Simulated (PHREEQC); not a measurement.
PHREEQC input (ion-association model, wateq4f.dat):

```
SOLUTION 1
  temp 25
  units mol/kgw
  pH 7 charge
  Br 0.076
  Zn 0.038
  F 0.003
  Li 0.003
END
```

Output (species under 1e-12 mol/kgw left out):

```
Initial solution 1.

-----------------------------Solution composition------------------------------

	Elements           Molality       Moles

	Br                7.600e-02   7.600e-02
	F                 3.000e-03   3.000e-03
	Li                3.000e-03   3.000e-03
	Zn                3.800e-02   3.800e-02

----------------------------Description of solution----------------------------

                                       pH  =   5.646      Charge balance
                                       pe  =   4.000
                        Activity of water  =   0.998
                 Ionic strength (mol/kgw)  =   1.154e-01
                       Mass of water (kg)  =   1.000e+00
                 Total alkalinity (eq/kg)  =   1.317e-15
                       Temperature (°C)  =  25.00
                  Electrical balance (eq)  =   2.961e-14
 Percent error, 100*(Cat-|An|)/(Cat+|An|)  =   0.00
                               Iterations  =   6
                                  Total H  = 1.110125e+02
                                  Total O  = 5.550623e+01

----------------------------Distribution of species----------------------------

                                               Log       Log       Log    mole V
   Species          Molality    Activity  Molality  Activity     Gamma  cm³/mol

   H+              2.760e-06   2.262e-06    -5.559    -5.646    -0.086      0.00
   OH-             5.885e-09   4.417e-09    -8.230    -8.355    -0.125     (0)
   H2O             5.551e+01   9.980e-01     1.744    -0.001     0.000     18.07
Br            7.600e-02
   Br-             7.571e-02   5.854e-02    -1.121    -1.233    -0.112     (0)
   ZnBr+           2.849e-04   2.203e-04    -3.545    -3.657    -0.112     (0)
   ZnBr2           4.999e-06   5.134e-06    -5.301    -5.290     0.012     (0)
F             3.000e-03
   F-              2.503e-03   1.879e-03    -2.602    -2.726    -0.125     (0)
   ZnF+            4.909e-04   3.796e-04    -3.309    -3.421    -0.112     (0)
   HF              6.205e-06   6.372e-06    -5.207    -5.196     0.012     (0)
   HF2-            6.119e-08   4.593e-08    -7.213    -7.338    -0.125     (0)
   H2F2            1.030e-10   1.058e-10    -9.987    -9.976     0.012     (0)
Li            3.000e-03
   Li+             3.000e-03   2.362e-03    -2.523    -2.627    -0.104     (0)
Zn            3.800e-02
   Zn+2            3.721e-02   1.431e-02    -1.429    -1.844    -0.415     (0)
   ZnF+            4.909e-04   3.796e-04    -3.309    -3.421    -0.112     (0)
   ZnBr+           2.849e-04   2.203e-04    -3.545    -3.657    -0.112     (0)
   ZnOH+           8.952e-06   6.922e-06    -5.048    -5.160    -0.112     (0)
   ZnBr2           4.999e-06   5.134e-06    -5.301    -5.290     0.012     (0)
   Zn(OH)2         3.415e-08   3.507e-08    -7.467    -7.455     0.012     (0)

------------------------------Saturation indices-------------------------------

  Phase               SI** log IAP   log K(298 K,   1 atm)

  H2(g)           -19.29    -22.44   -3.15  H2
  H2O(g)           -1.51     -0.00    1.51  H2O
  O2(g)           -44.61    -47.50   -2.89  O2
  Zincite(c)       -1.69      9.45   11.14  ZnO
  Zn(OH)2-a        -3.01      9.44   12.45  Zn(OH)2
  Zn(OH)2-b        -2.31      9.44   11.75  Zn(OH)2
  Zn(OH)2-c        -2.76      9.44   12.20  Zn(OH)2
  Zn(OH)2-e        -2.06      9.44   11.50  Zn(OH)2
  Zn(OH)2-g        -2.27      9.44   11.71  Zn(OH)2
  ZnBr2:2H2O       -9.52     -4.31    5.21  ZnBr2:2H2O
  ZnF2             -5.78     -7.30   -1.52  ZnF2
  ZnMetal         -35.60     -9.84   25.76  Zn
  ZnO(a)           -1.86      9.45   11.31  ZnO

**For a gas, SI = log10(fugacity). Fugacity = pressure * phi / 1 atm.
  For ideal gases, phi = 1.
```

This is a speciation only: nothing precipitates in the calculation. Rows of some solids may be left out of the saturation table. The pe isn't typed and stays at its default of 4, so the indices of metals, sulfur and redox gases mean little.
